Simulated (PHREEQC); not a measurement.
Synthetic water in mmol/kgw, 25 °C, pH 6.81: Na 116; K 28.3; Ca 22.3; Mg 34.4; Cl 191; S(6) 32.9; Alkalinity (meq/kgw) 0.236; B 0.0606; Sr 0.536.

Valence states are taken as typed.

The numbers come from PHREEQC with the Pitzer model, pitzer.dat.

The ionic strength comes out as 0.348 mol/kgw. What activity coefficients do SO4-2, Ca+2, Na+, K+, HCO3- get?

SO4-2 0.14, Ca+2 0.23, Na+ 0.72, K+ 0.70, HCO3- 0.70. Single-ion values are on the MacInnes scale.

This is a speciation only: nothing precipitates in the calculation. Examples of supersaturated solids here: Celestite. Others may be too.
